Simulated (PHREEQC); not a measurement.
0.19 g of hydrous ferric oxide (600 m²/g; 0.2 weak and 0.005 strong sites per Fe, Dzombak-Morel constants, diffuse double layer) in 1 kg of water with 0.001 mol/kgw of an inert sodium salt and 0.0003 mol CaCl2 and 3.3e-06 mol NaAsO2, at 25 °C; the pH is set by adding NaOH or the inert anion's acid. No oxygen is let in. No CO2 enters from the air. Nothing may precipitate in this run.

The series has 13 steps of pH, from 4 to 10.

Equilibrium calculation in PHREEQC: ion-association model, wateq4f.dat.

Problem. Near which pH is half of the Ca sorbed, and on which side is more sorbed?

Solution. Near pH 9.5, with more sorbed at higher pH.
